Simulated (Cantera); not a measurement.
An adiabatic, constant-pressure homogeneous reactor starts with C₂H₄ : O₂ : N₂ = 1 : 1.36 : 5.13 (molar parts), at 1748 K and 1650 Torr.

Detailed kinetics in Cantera: GRI-Mech 3.0 (53 species, 325 reactions). GRI-Mech 3.0 was tuned for natural gas; its chemistry of ethylene as a main component is partial and can be far from experiment.

One state of this run: T (K) = 2871; x C₂H₄ = <1e-12; x O₂ = 6.08e-5; x CH₂ = 4.97e-11; x NO = 0.000933; x NO₂ = 1.57e-8. x: mole fraction; the columns are a selection and need not sum to one.

Problem. Which value of t (s) does it belong to?
A) 1.00e-6
B) 0.000190
C) 0.135
D) 5.12e-5

Solution. B, 0.000190
